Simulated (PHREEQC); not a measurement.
Predominance of Fe at 25 °C: total Fe 2e-06 mol/kgw, in an inert sodium salt; pH is set by adding NaOH or an inert acid, and the ionic strength runs from 0.10 to 0.52 mol/kgw over the map. No CO2 enters from the air. The second axis is log10 of total P in mol/kgw; Fe is present as Fe(3), under 0.21 atm of O2. The run lets Hematite, Strengite precipitate or redissolve, and no other solid.  Each point names the form that holds most of the Fe.

Model: ion-association model, wateq4f.dat, run in PHREEQC.

```
log total P | pH from 2 to 12 in steps of 0.62
  -1.2 | 23311111111111111
 -1.53 | 23111111111111111
 -1.87 | 23111111111111111
  -2.2 | 21111111111111111
 -2.53 | 21111111111111111
 -2.87 | 21111111111111111
  -3.2 | 21111111111111111
 -3.53 | 11111111111111111
 -3.87 | 11111111111111111
  -4.2 | 11111111111111111
 -4.53 | 11111111111111111
 -4.87 | 11111111111111111
  -5.2 | 11111111111111111
```

Key: 1 = Hematite (solid), 2 = FeH2PO4+2, 3 = Strengite (solid).

Phases and species missing from the database can't appear, and slow reactions may keep a real system off this map. H3PO4, which wateq4f.dat lacks, is added to it with the constant of phreeqc.dat.
